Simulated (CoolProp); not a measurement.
The fluid at 298.15 K and 0.461 MPa is throttled through a valve to 0.215 MPa with no heat exchange. The same conditions are run with several fluids, on thermodynamics alone (safety and materials aside).

Computed with CoolProp (reference Helmholtz-energy equation of state of each fluid (R1123: Akasaka 2020; hydrogen chloride: Thol 2018; R507A: Lemmon 2003; C2F6 (R116): Lemmon 2006; R1132(E): Akasaka 2024)). Blends and air are pseudo-pure fits.

```
fluid              temperature change (K)  final density (kg/m³)
-----------------  ----------------------  ---------------------
R1123                                -3.4                   7.38
hydrogen chloride                    -3.9                   3.25
R507A                                -4.4                   9.04
C2F6 (R116)                          -2.1                   12.3
R1132(E)                             -4.1                   5.78
```
